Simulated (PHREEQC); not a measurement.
Part of a PHREEQC output (ion-association model, wateq4f.dat) (species under 1e-09 mol/kgw left out):

```
Initial solution 1.

-----------------------------Solution composition------------------------------

	Elements           Molality       Moles

	Cl                1.400e-01   1.400e-01
	K                 4.700e-02   4.700e-02
	N(-3)             3.600e-03   3.600e-03
	Na                1.400e-01   1.400e-01
	P                 1.800e-03   1.800e-03

----------------------------Description of solution----------------------------

                                       pH  =  11.436      Charge balance
                                       pe  =   4.000
                        Activity of water  =   0.994
                 Ionic strength (mol/kgw)  =   1.905e-01
                       Mass of water (kg)  =   1.000e+00
                 Total alkalinity (eq/kg)  =   4.880e-02
                       Temperature (°C)  =  63.00
                  Electrical balance (eq)  =   2.689e-17
 Percent error, 100*(Cat-|An|)/(Cat+|An|)  =   0.00
                               Iterations  =   9
                                  Total H  = 1.110666e+02
                                  Total O  = 5.555588e+01

----------------------------Distribution of species----------------------------

                                               Log       Log       Log    mole V
   Species          Molality    Activity  Molality  Activity     Gamma  cm³/mol

   OH-             4.247e-02   2.947e-02    -1.372    -1.531    -0.159     (0)
   H2O             5.551e+01   9.936e-01     1.744    -0.003     0.000     18.35
Cl            1.400e-01
   Cl-             1.400e-01   9.780e-02    -0.854    -1.010    -0.156     (0)
K             4.700e-02
   K+              4.698e-02   3.282e-02    -1.328    -1.484    -0.156     (0)
   KHPO4-          1.912e-05   1.404e-05    -4.718    -4.853    -0.134     (0)
N(-3)         3.600e-03
   NH3             3.597e-03   3.597e-03    -2.444    -2.444     0.000     (0)
   NH4+            2.957e-06   2.164e-06    -5.529    -5.665    -0.136     (0)
Na            1.400e-01
   Na+             1.399e-01   1.021e-01    -0.854    -0.991    -0.137     (0)
   NaHPO4-         5.947e-05   4.368e-05    -4.226    -4.360    -0.134     (0)
P             1.800e-03
   PO4-3           9.352e-04   5.297e-05    -3.029    -4.276    -1.247     (0)
   HPO4-2          7.862e-04   2.195e-04    -3.104    -3.659    -0.554     (0)
   NaHPO4-         5.947e-05   4.368e-05    -4.226    -4.360    -0.134     (0)
   KHPO4-          1.912e-05   1.404e-05    -4.718    -4.853    -0.134     (0)
   H2PO4-          1.459e-08   1.072e-08    -7.836    -7.970    -0.134     (0)

------------------------------Saturation indices-------------------------------

  Phase               SI** log IAP   log K(336 K,   1 atm)

  H2(g)           -30.87    -34.17   -3.30  H2
  H2O(g)           -0.64     -0.00    0.64  H2O
  Halite           -3.66     -2.00    1.66  NaCl
  NH3(g)           -3.54     -2.44    1.09  NH3
  O2(g)           -10.10    -13.17   -3.07  O2

**For a gas, SI = log10(fugacity). Fugacity = pressure * phi / 1 atm.
  For ideal gases, phi = 1.
```

Q: What share of the P does its main species hold, and what mean charge does dissolved P carry?

A: PO4-3 holds 52 % of the P; over all its species the charge per P is -2.48.

This is a speciation only: nothing precipitates in the calculation. Complexes and solids missing from the database can't appear. H3PO4, which wateq4f.dat lacks, is added to it with the constant of phreeqc.dat. Away from 25 °C the constants follow the database's enthalpies or fits; those with neither stay at their 25 °C values. Rows of some solids may be left out of the saturation table. The pe isn't typed and stays at its default of 4, so the indices of metals, sulfur and redox gases mean little. Solids whose constants lack an enthalpy keep their 25 °C log K in the table.
